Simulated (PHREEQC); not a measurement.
## Brine (model solution)

Dissolve 1.3 mol/kgw NaBr, 0.0015 mol/kgw Na2B4O7 and 4.1 mol/kgw KBr at 20 °C. Closed to the air; pH follows from the charge balance.

Computed with PHREEQC (Pitzer model, pitzer.dat).

Each row changes one thing in this solution. Precipitation was switched off in this run.

```
case                                            pH  B(OH)3 (mol/kgw)  SI of Boric_acid,s (B(OH)3)  SI of NaBO2:4H2O (NaBO2:4H2O)
-------------------------------------------  -----  ----------------  ---------------------------  -----------------------------
as made                                       9.53           0.00304                        -3.10                          -3.30
0.02 mol/kgw Ca(OH)2 added                   12.50           2.75e-6                        -6.14                          -3.37
NaBr from 1.3 to 1.43 mol/kgw                 9.54           0.00304                        -3.11                          -3.26
NaBr left out                                 9.49               ___                        -2.99                          -5.90
diluted 10-fold with water                    9.05          0.000311                        -3.54                          -5.15
diluted 100-fold with water                   8.94               ___                        -4.41                          -7.04
KBr replaced by HBr at the same molality     -1.87           0.00600                        -2.30                         -13.47
KBr from 4.1 to 2.05 mol/kgw                  9.23           0.00302                        -2.85                          -3.33
NaBr replaced by SrBr2 at the same molality   9.19           0.00304                        -2.99                            ___
```

Task: What belongs in the gaps?

Result: 
- NaBr left out, B(OH)3 (mol/kgw): 0.00303
- diluted 100-fold with water, B(OH)3 (mol/kgw): 3.72e-5
- NaBr replaced by SrBr2 at the same molality, SI of NaBO2:4H2O (NaBO2:4H2O): -6.05

Some of these states are supersaturated (in Portlandite, for instance). In brines, pH and single-ion activities rest on the MacInnes convention.
